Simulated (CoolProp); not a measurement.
The fluid at 361.63 K and 15.7 MPa (supercritical) is heated at constant pressure to 440.4 K. The same conditions are run with several fluids, on thermodynamics alone (safety and materials aside).

Computed with CoolProp (reference Helmholtz-energy equation of state of each fluid (CHF3 (R23): Penoncello 2003; CF4 (R14): Platzer 1990; sulfur hexafluoride: Guder 2009; nitrous oxide: Lemmon 2006)). The equations of Platzer and Polt are older, rougher fits.

Q: Rank CHF3 (R23), CF4 (R14), sulfur hexafluoride, nitrous oxide by heat (kJ/kg), highest first.

A: nitrous oxide (150), CHF3 (R23) (119), sulfur hexafluoride (87.7), CF4 (R14) (77.2)

```csv
fluid,final density (kg/m³)
CHF3 (R23),374
CF4 (R14),379
sulfur hexafluoride,798
nitrous oxide,236
```
